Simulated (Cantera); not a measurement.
An isothermal, constant-pressure homogeneous reactor starts with CH4 : H2O = 1 : 4.5 (molar parts), at 1400 K and 120 Torr. Integrator tolerance rtol = 1e-08.

Cantera simulation using GRI-Mech 3.0 (53 species, 325 reactions); the numbers are that mechanism's predictions, not measurements.

What does this change do: CH4 1 to 3.6 parts?


```json
[
 {"quantity": "x(CH4) at 70.0 s", "before": "0.0352 (gas-phase equilibrium 7.48e-9)", "after": "0.0684 (gas-phase equilibrium 6.48e-7)"},
 {"quantity": "x(H2O) at 70.0 s", "before": "0.584 (gas-phase equilibrium 0.426)", "after": "0.314 (gas-phase equilibrium 0.0513)"},
 {"quantity": "x(H) at 70.0 s", "before": "6.22e-6 (gas-phase equilibrium 8.13e-6)", "after": "7.63e-6 (gas-phase equilibrium 1.03e-5)"},
 {"quantity": "x(H2O2) at 70.0 s", "before": "<1e-12 (gas-phase equilibrium <1e-12)", "after": "<1e-12 (gas-phase equilibrium <1e-12)"},
 {"quantity": "x(O2) at 70.0 s", "before": "2.08e-12 (gas-phase equilibrium 1.20e-12)", "after": "<1e-12 (gas-phase equilibrium <1e-12)"},
 {"quantity": "x(CH2O) at 70.0 s", "before": "1.63e-7 (gas-phase equilibrium 2.95e-9)", "after": "7.23e-8 (gas-phase equilibrium 1.18e-8)"},
 {"quantity": "x(H2) at 70.0 s", "before": "0.293 (gas-phase equilibrium 0.441)", "after": "0.465 (gas-phase equilibrium 0.713)"}
]
```
